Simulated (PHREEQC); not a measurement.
Synthetic water in mmol/kgw, 25 °C, pH 6.53:

| constituent | mmol/kgw |
|---|---|
| Na | 172 |
| K | 7.24 |
| Ca | 3.14 |
| Mg | 6.15 |
| Cl | 169 |
| S(6) | 12 |
| Alkalinity (meq/kgw) | 7.99 |
| Ba | 0.02 |

Cl is adjusted to close the charge balance.
Valence states are taken as typed.

All values are PHREEQC results (Pitzer model, pitzer.dat), not measurements.

**Question.** The ionic strength comes out as 0.219 mol/kgw. What activity coefficients do HCO3-, Cl-, Ba+2, CO3-2, Na+ get?

**Answer.** HCO3- 0.78, Cl- 0.71, Ba+2 0.24, CO3-2 0.22, Na+ 0.74. Single-ion values are on the MacInnes scale.

This is a speciation only: nothing precipitates in the calculation. Saturation is exceeded, for instance for Barite; the values hold only as long as no solid forms.
